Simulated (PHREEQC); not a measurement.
Solution (65 °C): 2.5 mmol/kgw K2SiO3 and 1 mmol/kgw NaHF2. It is in equilibrium with CO2 at log p = 0 (atm). Otherwise closed; pH follows from the charge balance.

Model: ion-association model, wateq4f.dat, run in PHREEQC.

### Question
Give the saturation index SI = log(IAP/K) of Chalcedony (SiO2), Nahcolite (NaHCO3), Quartz (SiO2), SiO2(a) (SiO2), before anything precipitates. Which could form?

### Answer
Chalcedony +0.54; Nahcolite -5.25; Quartz +0.86; SiO2(a) -0.18. Supersaturated: Chalcedony, Quartz. (pH 5.68.)

Constants without temperature data keep their 25 °C values here. SiF6-2 is the database's only silicon fluoride.
